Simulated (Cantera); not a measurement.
Input: 1 mol TiCl₄, 12 mol NH₃, held at 1850 °C and 1.00 bar.

Cantera equilibrium calculation (NASA polynomials, part measured and part estimated; ideal gas, pure solids and liquids). Candidate condensed phases: NH₄Cl, Ti, TiCl₂, TiCl₃, TiCl₄, TiN; 17 gas species. The tables' values for TiCl₂ are old estimates; treat these amounts as uncertain. TiN: taken at fixed stoichiometry. The numbers say what is thermodynamically allowed, not how fast it happens.

Base state: H₂ 0.630, N₂ 0.217, HCl 0.147, H 0.00285, TiCl₃ 0.00236, TiCl₂ 0.000911, Cl 0.000488, TiCl₄ 7.37e-5 (mole fractions); condensed: TiN(s).

Problem. What changes in the equilibrium state with this change: temperature from 1850 °C to 1802 °C?

Solution. 
| species | before | after |
|---|---|---|
| H₂ | 0.630 | 0.630 |
| N₂ | 0.217 | 0.217 |
| HCl | 0.147 | 0.148 |
| H | 0.00285 | 0.00211 |
| TiCl₂ | 0.000911 | 0.000649 |
| TiCl₃ | 0.00236 | 0.00220 |
| Cl | 0.000488 | 0.000367 |
| TiCl₄ | 7.37e-5 | 8.15e-5 |
| TiN(s), mol | 0.914 | 0.925 |
